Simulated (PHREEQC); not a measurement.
# Nickel, zinc or cadmium bath

Dissolve 1.8 mmol/kgw ZnCl2, 2.1 mmol/kgw NaCl and 0.2 mmol/kgw NiCl2 at 25 °C. Closed to the air; pH follows from the charge balance.

Model: ion-association model, wateq4f.dat, run in PHREEQC.

Q: Give the saturation index SI = log(IAP/K) of Zn(OH)2-e (Zn(OH)2), Zincite(c) (ZnO), Ni(OH)2 (Ni(OH)2), Zn(OH)2-a (Zn(OH)2), before anything precipitates. Which could form?

A: Zn(OH)2-e -2.62; Zincite(c) -2.26; Ni(OH)2 -2.88; Zn(OH)2-a -3.57. All of them are undersaturated. (pH 5.89.)
